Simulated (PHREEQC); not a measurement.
PHREEQC input (ion-association model, phreeqc.dat):

```
SOLUTION 1
  temp 25
  units mg/kgw
  pH 1.89
  pe 8.4
  Na 1370
  K 885
  Ca 93.3
  Mg 143
  Cl 149 charge
  S(6) 5830 as SO4
  Si 56.2 as SiO2
  Cu(2) 0.943
END
```

Output (species under 1e-12 mol/kgw left out):

```
Initial solution 1.

-----------------------------Solution composition------------------------------

	Elements           Molality       Moles

	Ca                2.328e-03   2.328e-03
	Cl                1.164e-02   1.164e-02  Charge balance
	Cu(2)             1.484e-05   1.484e-05
	K                 2.263e-02   2.263e-02
	Mg                5.882e-03   5.882e-03
	Na                5.959e-02   5.959e-02
	S(6)              6.069e-02   6.069e-02
	Si                9.354e-04   9.354e-04

----------------------------Description of solution----------------------------

                                       pH  =   1.890
                                       pe  =   8.400
    Specific Conductance (µS/cm,  25°C)  = 13516
                        Density (g/cm³)  =   1.00415
                               Volume (L)  =   1.00469
                        Activity of water  =   0.997
                 Ionic strength (mol/kgw)  =   1.402e-01
                       Mass of water (kg)  =   1.000e+00
                 Total alkalinity (eq/kg)  =  -3.435e-02
                       Temperature (°C)  =  25.00
                  Electrical balance (eq)  =  -9.375e-10
 Percent error, 100*(Cat-|An|)/(Cat+|An|)  =  -0.00
                               Iterations  =   7
                                  Total H  = 1.110505e+02
                                  Total O  = 5.575271e+01

----------------------------Distribution of species----------------------------

                                               Log       Log       Log    mole V
   Species          Molality    Activity  Molality  Activity     Gamma  cm³/mol

   H+              1.587e-02   1.288e-02    -1.799    -1.890    -0.091      0.00
   OH-             1.065e-12   7.834e-13   -11.973   -12.106    -0.133     -3.63
   H2O             5.551e+01   9.971e-01     1.744    -0.001     0.000     18.07
Ca            2.328e-03
   Ca+2            1.321e-03   4.688e-04    -2.879    -3.329    -0.450    -17.33
   CaSO4           9.034e-04   9.331e-04    -3.044    -3.030     0.014      7.50
   CaHSO4+         1.036e-04   7.901e-05    -3.985    -4.102    -0.117     (0)
Cl            1.164e-02
   Cl-             1.164e-02   8.639e-03    -1.934    -2.064    -0.130     18.39
   CuCl+           9.276e-08   6.908e-08    -7.033    -7.161    -0.128      1.03
   CuCl2           3.103e-10   3.205e-10    -9.508    -9.494     0.014     31.02
Cu(2)         1.484e-05
   Cu+2            8.173e-06   2.971e-06    -5.088    -5.527    -0.440    -25.86
   CuSO4           6.573e-06   6.789e-06    -5.182    -5.168     0.014     13.09
   CuCl+           9.276e-08   6.908e-08    -7.033    -7.161    -0.128      1.03
   CuCl2           3.103e-10   3.205e-10    -9.508    -9.494     0.014     31.02
   CuOH+           3.088e-12   2.300e-12   -11.510   -11.638    -0.128     (0)
K             2.263e-02
   K+              2.104e-02   1.555e-02    -1.677    -1.808    -0.131      9.29
   KSO4-           1.592e-03   1.223e-03    -2.798    -2.913    -0.115     34.43
Mg            5.882e-03
   Mg+2            3.018e-03   1.127e-03    -2.520    -2.948    -0.428    -21.04
   MgSO4           2.864e-03   2.958e-03    -2.543    -2.529     0.014      5.84
Na            5.959e-02
   Na+             5.643e-02   4.324e-02    -1.248    -1.364    -0.116     -1.02
   NaSO4-          3.159e-03   2.425e-03    -2.500    -2.615    -0.115     16.86
S(6)          6.069e-02
   SO4-2           3.369e-02   1.119e-02    -1.473    -1.951    -0.479     15.81
   HSO4-           1.837e-02   1.402e-02    -1.736    -1.853    -0.117     40.59
   NaSO4-          3.159e-03   2.425e-03    -2.500    -2.615    -0.115     16.86
   MgSO4           2.864e-03   2.958e-03    -2.543    -2.529     0.014      5.84
   KSO4-           1.592e-03   1.223e-03    -2.798    -2.913    -0.115     34.43
   CaSO4           9.034e-04   9.331e-04    -3.044    -3.030     0.014      7.50
   CaHSO4+         1.036e-04   7.901e-05    -3.985    -4.102    -0.117     (0)
   CuSO4           6.573e-06   6.789e-06    -5.182    -5.168     0.014     13.09
Si            9.354e-04
   H4SiO4          9.354e-04   9.660e-04    -3.029    -3.015     0.014     52.08
   H3SiO4-         1.485e-11   1.106e-11   -10.828   -10.956    -0.128     28.30

------------------------------Saturation indices-------------------------------

  Phase               SI** log IAP   log K(298 K,   1 atm)

  Chalcedony        0.54     -3.01   -3.55  SiO2
  Chrysotile      -35.74     -3.53   32.20  Mg3Si2O5(OH)4
  Gypsum           -0.70     -5.28   -4.58  CaSO4:2H2O
  H2(g)           -20.63    -23.73   -3.10  H2
  H2O(g)           -1.50     -0.00    1.50  H2O
  Halite           -5.00     -3.43    1.57  NaCl
  O2(g)           -42.03    -44.92   -2.89  O2
  Quartz            0.97     -3.01   -3.98  SiO2
  Sepiolite       -23.14     -7.38   15.76  Mg2Si3O7.5OH:3H2O
  Sepiolite(d)    -26.04     -7.38   18.66  Mg2Si3O7.5OH:3H2O
  SiO2(a)          -0.30     -3.01   -2.71  SiO2
  Sylvite          -4.77     -3.87    0.90  KCl
  Talc            -30.96     -9.56   21.40  Mg3Si4O10(OH)2

**For a gas, SI = log10(fugacity). Fugacity = pressure * phi / 1 atm.
  For ideal gases, phi = 1.
```

No solid was allowed to form. Saturation is exceeded, for instance for Quartz (slow to form), Chalcedony (slow to form); the values hold only as long as no solid forms. Rows of some solids may be left out of the saturation table.
